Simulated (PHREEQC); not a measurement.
0.89 g of hydrous ferric oxide (600 m²/g; 0.2 weak and 0.005 strong sites per Fe, Dzombak-Morel constants, diffuse double layer) in 1 kg of water with 0.005 mol/kgw of an inert sodium salt and 0.00052 mol/kgw NaAsO2, at 25 °C; the pH is set by adding NaOH or the inert anion's acid. No oxygen is let in. The system is closed to CO2. No solid was allowed to form.

Base run: PHREEQC, ion-association model, wateq4f.dat. Each further column changes one thing. The table gives surface potential ψ (mV).

| pH | base | background salt from 0.005 to 0.0005 mol/kgw | oxide from 0.89 to 4.5 g/kgw |
|---|---|---|---|
| 3 | 200 | 220 | 202 |
| 4.33 | 175 | 191 | 177 |
| 5 | 152 | 165 | 155 |
| 6.33 | 95 | 100 | 96 |
| 7.67 | 24 | 25 | 25 |
| 9 | -49 | -51 | -50 |
| 9.67 | -84 | -88 | -85 |
| 11 | -144 | -153 | -145 |

The oxide is taken as insoluble; below pH 4 it would dissolve.
